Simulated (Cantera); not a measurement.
## Premixed flame

A freely propagating, adiabatic, planar premixed flame of C₂H₆ : O₂ : N₂ = 1 : 3.68 : 13.9 (molar parts), unburnt at 673 K and 3750 Torr; mixture-averaged transport, grid criteria slope 0.08 and curve 0.16, no radiation.

Computed with Cantera and GRI-Mech 3.0 (53 species, 325 reactions). Burning velocities carry a grid error of a few per cent, more on coarse grids.

```
z (mm)   T (K)  u (m/s)   x C₂H₆    x O₂     x H₂O    x HCN    x C₂H      x CO
-------  -----  -------  -------  ------  --------  -------  -------  --------
-0.221     673     1.19   0.0538   0.198   7.77e-5    <1e-8    <1e-8   7.74e-6
-0.147     675     1.20   0.0537   0.197  0.000608    <1e-8    <1e-8   7.97e-5
-0.110     683     1.21   0.0534   0.196   0.00212    <1e-8    <1e-8  0.000343
-0.0736    732     1.31   0.0521   0.191   0.00945  6.19e-8    <1e-8   0.00207
-0.0368   1050     1.91   0.0387   0.159    0.0445  6.22e-7    <1e-8    0.0148
-0.0184   1440     2.68   0.0173   0.118    0.0809  1.64e-6  3.06e-8    0.0332
0         1845     3.48  0.00117  0.0712     0.116  3.42e-6  1.88e-6    0.0536
0.0184    2036     3.84  3.49e-6  0.0437     0.132  3.22e-6  1.47e-6    0.0531
0.0368    2112     3.97    <1e-8  0.0332     0.136  1.32e-6  8.27e-8    0.0431
0.0736    2202     4.10    <1e-8  0.0263     0.138  1.55e-7    <1e-8    0.0314
0.147     2299     4.26    <1e-8  0.0217     0.142    <1e-8    <1e-8    0.0235
0.295     2383     4.39    <1e-8  0.0180     0.147    <1e-8    <1e-8    0.0180
0.589     2438     4.47    <1e-8  0.0154     0.150    <1e-8    <1e-8    0.0137
```
x: mole fraction of selected species; z is measured from the peak of heat release.

| Quantity | Value |
|---|---|
| laminar burning velocity | 119 cm/s |
| thermal thickness | 0.0736 mm |
| peak x(HCN) | 3.83e-6 |
| peak x(C₂H) | 2.83e-6 |
| peak x(CO) | 0.0562 |
| grid points | 149 |
